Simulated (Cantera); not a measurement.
Mixture: C2H4 : O2 : N2 = 1 : 4.41 : 27.8 (molar parts), at 180000 Pa, adiabatic and at constant pressure. Ignition delay is the time to a rise of 400 K.

Computed with Cantera and GRI-Mech 3.0 (53 species, 325 reactions). GRI-Mech 3.0 was tuned for natural gas; its chemistry of ethylene as a main component is partial and can be far from experiment.

Question: What does this change do: constant volume in place of constant pressure?

Answer: 
```
quantity                                               before      after
--------------------------------------------------  ---------  ---------
delay at 1250 K                                      0.190 ms   0.179 ms
delay at 1350 K                                       70.4 µs    65.1 µs
delay at 1450 K                                       39.3 µs    35.9 µs
delay at 1550 K                                       25.5 µs    23.2 µs
delay at 1650 K                                       18.1 µs    16.2 µs
delay at 1750 K                                       13.5 µs    12.0 µs
apparent activation energy between 1550 and 1750 K  72 kJ/mol  74 kJ/mol
```

Question: What does this change do: pressure from 180000 Pa to 130000 Pa?

Answer: 
```json
[
 {"quantity": "delay at 1250 K", "before": "0.190 ms", "after": "0.210 ms"},
 {"quantity": "delay at 1350 K", "before": "70.4 µs", "after": "89.6 µs"},
 {"quantity": "delay at 1450 K", "before": "39.3 µs", "after": "52.0 µs"},
 {"quantity": "delay at 1550 K", "before": "25.5 µs", "after": "34.4 µs"},
 {"quantity": "delay at 1650 K", "before": "18.1 µs", "after": "24.6 µs"},
 {"quantity": "delay at 1750 K", "before": "13.5 µs", "after": "18.5 µs"},
 {"quantity": "apparent activation energy between 1550 and 1750 K", "before": "72 kJ/mol", "after": "70 kJ/mol"}
]
```
